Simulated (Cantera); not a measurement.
Feed: 1 mol C2F6, 0.73 mol HCl, held at 1.00 bar.

Method: chemical equilibrium by Gibbs-energy minimisation in Cantera with the NASA 1993 tables (ideal gas, pure condensed phases). Candidate condensed phases: C, C6H6, C7H8, C8H18; 118 gas species. The feed counts by its element totals alone. Gases not in the tables: C2F6 and larger saturated fluorocarbons. Equilibrium is a limit: real reactors are often held back by kinetics, nucleation or transport. All values below are at 2025 K.

Base state: CF4 0.491, HF 0.258, Cl 0.162, Cl2 0.0398, HCl 0.0213, CClF3 0.0150, CF2 0.00958, CF3 0.00201 (mole fractions); condensed: C(graphite).

### Question
What changes in the equilibrium state with this change: C2F6 replaced by CF4?

### Answer
| species | before | after |
|---|---|---|
| CF4 | 0.491 | 0.381 |
| HF | 0.258 | 0.315 |
| Cl | 0.162 | 0.190 |
| HCl | 0.0213 | 0.0326 |
| Cl2 | 0.0398 | 0.0548 |
| CClF3 | 0.0150 | 0.0145 |
| C2Cl2 | 3.05e-5 | 4.20e-5 |
| CCl2F2 | 0.000303 | 0.000367 |
| CF3 | 0.00201 | 0.00166 |
| C(graphite), mol | 0.645 | 0.148 |

### Question
What changes in the equilibrium state with this change: HCl from 0.73 to 0.14 mol?

### Answer
```csv
species,before,after
CF4,0.491,0.829
HF,0.258,0.0785
Cl,0.162,0.0594
HCl,0.0213,0.00209
Cl2,0.0398,0.00536
CClF3,0.0150,0.00813
CF2,0.00958,0.0125
C2Cl2,3.05e-5,4.11e-6
CCl2F2,0.000303,5.30e-5
"C(graphite), mol",0.645,0.519
```
